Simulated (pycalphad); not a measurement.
Phase fractions of Zr-26.7Si (at.%)

CALPHAD calculation (pycalphad, COST 507 light-alloy database (1999)), 1 atm. The database dates from 1999; later assessments differ in places, in temperatures and in the compounds included. Phase fractions are per mole of atoms. Kinetics are ignored, which matters at the lower temperatures.

| T (K) | liquid | SI3ZR5 | SIZR2 | SIZR3 |
|---|---|---|---|---|
| 2400 | 1.000 | - | - | - |
| 2300 | 0.748 | 0.252 | - | - |
| 2200 | 0.484 | - | 0.516 | - |
| 2100 | 0.384 | - | 0.616 | - |
| 2000 | 0.329 | - | 0.671 | - |
| 1900 | - | - | 0.204 | 0.796 |
| 1800 | - | - | 0.204 | 0.796 |
| 1700 | - | - | 0.204 | 0.796 |
| 1600 | - | - | 0.204 | 0.796 |
| 1500 | - | - | 0.204 | 0.796 |
| 1400 | - | - | 0.204 | 0.796 |
| 1300 | - | - | 0.204 | 0.796 |
| 1200 | - | - | 0.204 | 0.796 |
| 1100 | - | - | 0.204 | 0.796 |
| 1000 | - | - | 0.204 | 0.796 |
| 900 | - | - | 0.204 | 0.796 |
| 800 | - | - | 0.204 | 0.796 |
| 700 | - | - | 0.204 | 0.796 |
| 600 | - | - | 0.204 | 0.796 |
| 500 | - | - | 0.204 | 0.796 |

Database names, with the compositions (at.%) that they take in these runs: SI3ZR5: Zr 62 Si 38; SIZR2: Zr 67 Si 33; SIZR3: Zr 75 Si 25.
